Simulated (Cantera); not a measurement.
Feed: 1 mol Si, a varied amount of H2O, 5.4 mol N2, equilibrated at 1.40 Pa.

These are equilibrium values from Cantera (NASA tables, ideal gas, pure condensed phases), not measurements of a reactor. Candidate condensed phases: H2O, Si, SiO2, Si2N2O, Si3N4; 35 gas species. N2 is the only nitrogen source here; it is nearly inert below about 1500 K, so the nitride shown seldom forms there in practice. Mutual solubility and eutectic melting of coexisting phases are not modelled. The tables hold silica as quartz up to 1696 K and as liquid above; real silica turns to tridymite and cristobalite and melts near 1996 K. Kinetics and transport are ignored.

Q: What condenses at these points (T in K, n(H2O) in mol): (1375, 1); (1375, 1.8); (1400, 1.4); (1375, 0.63); (1200, 2.6); (1225, 0.25); (1175, 1)?

A: 
```csv
T (K),n(H2O) in mol,condensed phases,Si condensed (%)
1375,1,gas only,0.0
1375,1.8,SiO2,80.0
1400,1.4,SiO2,40.0
1375,0.63,Si2N2O,74.0
1200,2.6,SiO2,100.0
1225,0.25,Si2N2O + Si3N4,100.0
1175,1,SiO2 + Si2N2O,99.9
```
